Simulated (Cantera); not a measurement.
# Counterflow diffusion flame

A counterflow diffusion flame at 600 Torr, nozzles 20 mm apart: fuel side 100 % C2H6 at 325 K, oxidiser side 20.0 % O2, 80.0 % N2 at 575 K, fuel mass flux 1.5 times the oxidiser's; mixture-averaged transport, no radiation.

Cantera simulation using GRI-Mech 3.0 (53 species, 325 reactions); the numbers are that mechanism's predictions, not measurements. GRI-Mech 3.0 has no aromatics or soot, which form on the fuel side of real flames. The maximum strain rate includes the flame's own expansion and is several times the mean.

```csv
oxidiser flux (kg/m²/s),max strain (1/s),mean strain (1/s),T max (K),peak x OH,peak x H,peak x NO,peak x CO,peak x C2H2
0.2,243,37.6,2051,0.00798,0.00542,0.000243,0.0628,0.0382
0.25,297,47.0,2036,0.00790,0.00562,0.000230,0.0625,0.0370
0.32,370,60.1,2021,0.00782,0.00585,0.000216,0.0624,0.0357
0.41,463,77.1,2006,0.00772,0.00607,0.000200,0.0622,0.0343
0.52,573,97.7,1992,0.00761,0.00627,0.000184,0.0623,0.0329
0.66,710,124,1979,0.00750,0.00646,0.000168,0.0624,0.0315
0.84,883,158,1962,0.00730,0.00659,0.000149,0.0626,0.0298
1.1,1130,207,1942,0.00703,0.00668,0.000127,0.0631,0.0277
1.4,1400,263,1922,0.00672,0.00668,0.000105,0.0638,0.0255
```
x: mole fraction; the columns are a selection and need not sum to one.
